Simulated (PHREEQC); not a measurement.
A solution holds 0.007 mol CuCl2, 0.0026 mol HNO3 and 0.00032 mol FeCl3 per kg of water, at 16 °C. It is in equilibrium with CO2 at log p = -2 (atm). Otherwise closed; pH follows from the charge balance.

Computed with PHREEQC (ion-association model, phreeqc.dat).

Problem. Give the saturation index SI = log(IAP/K) of Goethite (FeOOH), Hematite (Fe2O3), before anything precipitates. Which could form?

Solution. Goethite +4.20; Hematite +10.36. Supersaturated: Goethite, Hematite. (pH 2.61.)

A positive SI says that a solid can form, not how fast.
